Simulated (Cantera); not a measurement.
Input (Python, Cantera) and output of one run.

```python
import numpy as np
import cantera as ct

gas_names = """
    N N2O
""".split()
cond_names = """
    HgO(s) Hg(cr) Hg(L)
""".split()


def load(file, names, dense=False):
    # The tables refer to 1 bar. Condensed volumes are neglected.
    table = {s.name: s for s in ct.Species.list_from_file(file)}
    out = []
    for n in names:
        d = dict(table[n].input_data)
        d["thermo"] = dict(d["thermo"], **{"reference-pressure": 1e5})
        if dense:
            d["equation-of-state"] = {"model": "constant-volume", "density": "1e6 g/cm^3"}
        out.append(ct.Species.from_dict(d))
    return out


species = {s.name: s for s in load("nasa_gas.yaml", gas_names) + load("nasa_condensed.yaml", cond_names)}
# Each term lists the table entries of one substance; the one whose range holds T is used.
reactions = {
    '2 N(g) + HgO = Hg + N2O(g)':
        [(-2, ['N']), (-1, ['HgO(s)']), (1, ['Hg(cr)', 'Hg(L)']), (1, ['N2O'])],
}


def pick(names, T):
    return next(species[n] for n in names if species[n].thermo.min_temp <= T <= species[n].thermo.max_temp)


results = []
for label, terms in reactions.items():
    print(label)
    print("     T/K   dH/kJ  dS/(J/K)   dG/kJ   log10 K")
    for T in [550, 575, 600, 625, 650, 675, 700, 725, 750, 775, 800]:
        used = [(nu, pick(names, T)) for nu, names in terms]
        dH = sum(nu * s.thermo.h(T) for nu, s in used) / 1e6
        dS = sum(nu * s.thermo.s(T) for nu, s in used) / 1e3
        dG = dH - T * dS / 1e3
        logK = -dG * 1e6 / (ct.gas_constant * T * np.log(10))
        results.append((label, T, dH, dS, dG, logK, [s.name for _, s in used]))
        print(f"{T:8g} {dH:8.1f} {dS:8.1f} {dG:8.1f} {logK:8.2f}")
```

Result:

```
2 N(g) + HgO = Hg + N2O(g)
     T/K   dH/kJ  dS/(J/K)   dG/kJ   log10 K
     550   -777.9    -92.9   -726.8    69.03
     575   -778.5    -93.8   -724.5    65.82
     600   -779.0    -94.7   -722.2    62.87
     625   -779.5    -95.5   -719.8    60.15
     650   -780.0    -96.3   -717.4    57.65
     675   -780.5    -97.0   -715.0    55.33
     700   -781.0    -97.7   -712.5    53.17
     725   -781.4    -98.4   -710.1    51.16
     750   -781.9    -99.1   -707.6    49.28
     775   -782.4    -99.7   -705.1    47.52
     800   -782.9   -100.3   -702.6    45.88
```

Standard-state values (1 bar) from the NASA 1993 polynomials, evaluated with Cantera. Condensed species are held in their standard states even where they would react or evaporate.
